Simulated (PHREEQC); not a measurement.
**Buffer (model solution)**

Consider water at 25 °C with 0.0021 mol H3PO4, 0.016 mol KOH and 0.048 mol KCl per kg of water. It is in equilibrium with CO2 at log p = -3.4 (atm). Otherwise closed; pH follows from the charge balance.

All values are PHREEQC results (ion-association model, phreeqc.dat), not measurements.

No solid was allowed to form.

**Question.** Predict the pH.

**Answer.** pH 9.11.

**Question.** In which forms is C present?

**Answer.** HCO3- 90 %, CO3-2 10 % of the C.
